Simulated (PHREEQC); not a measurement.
PHREEQC input (ion-association model, wateq4f.dat):

```
SOLUTION_MASTER_SPECIES
  Tma  Tma+  0  Tma  74.145  # tetramethylammonium, taken as a free cation
SOLUTION_SPECIES
  Tma+ = Tma+
    -log_k 0
    -gamma 4.0 0
SOLUTION 1
  temp 85
  units mmol/kgw
  pH 7 charge
  F 33
  Cs 3
  Tma 2.2
END
```

Output (species under 1e-10 mol/kgw left out):

```
Initial solution 1.

-----------------------------Solution composition------------------------------

	Elements           Molality       Moles

	Cs                3.000e-03   3.000e-03
	F                 3.300e-02   3.300e-02
	Tma               2.200e-03   2.200e-03

----------------------------Description of solution----------------------------

                                       pH  =   2.995      Charge balance
                                       pe  =   4.000
                        Activity of water  =   0.999
                 Ionic strength (mol/kgw)  =   6.302e-03
                       Mass of water (kg)  =   1.000e+00
                 Total alkalinity (eq/kg)  =  -2.780e-02
                       Temperature (°C)  =  85.00
                  Electrical balance (eq)  =   7.162e-13
 Percent error, 100*(Cat-|An|)/(Cat+|An|)  =   0.00
                               Iterations  =   8
                                  Total H  = 1.110402e+02
                                  Total O  = 5.550622e+01

----------------------------Distribution of species----------------------------

                                               Log       Log       Log    mole V
   Species          Molality    Activity  Molality  Activity     Gamma  cm³/mol

   H+              1.102e-03   1.012e-03    -2.958    -2.995    -0.037      0.00
   OH-             3.291e-10   2.988e-10    -9.483    -9.525    -0.042     (0)
   H2O             5.551e+01   9.993e-01     1.744    -0.000     0.000     18.60
Cs            3.000e-03
   Cs+             3.000e-03   2.727e-03    -2.523    -2.564    -0.041     (0)
F             3.300e-02
   HF              2.576e-02   2.580e-02    -1.589    -1.588     0.001     (0)
   F-              5.684e-03   5.160e-03    -2.245    -2.287    -0.042     (0)
   HF2-            6.184e-04   5.615e-04    -3.209    -3.251    -0.042     (0)
   H2F2            1.597e-04   1.599e-04    -3.797    -3.796     0.001     (0)
Tma           2.200e-03
   Tma+            2.200e-03   2.000e-03    -2.658    -2.699    -0.041     (0)

------------------------------Saturation indices-------------------------------

  Phase               SI** log IAP   log K(358 K,   1 atm)

  H2(g)           -13.99    -17.36   -3.37  H2
  H2O(g)           -0.22     -0.00    0.22  H2O
  O2(g)           -38.44    -41.55   -3.11  O2

**For a gas, SI = log10(fugacity). Fugacity = pressure * phi / 1 atm.
  For ideal gases, phi = 1.
```

No solid was allowed to form. Complexes and solids missing from the database can't appear. (CH3)4N+ isn't in the database: it is added as a free cation with an ion size of 4 Å. Away from 25 °C the constants follow the database's enthalpies or fits; those with neither stay at their 25 °C values. Rows of some solids may be left out of the saturation table. The pe isn't typed and stays at its default of 4, so the indices of metals, sulfur and redox gases mean little. Solids whose constants lack an enthalpy keep their 25 °C log K in the table.
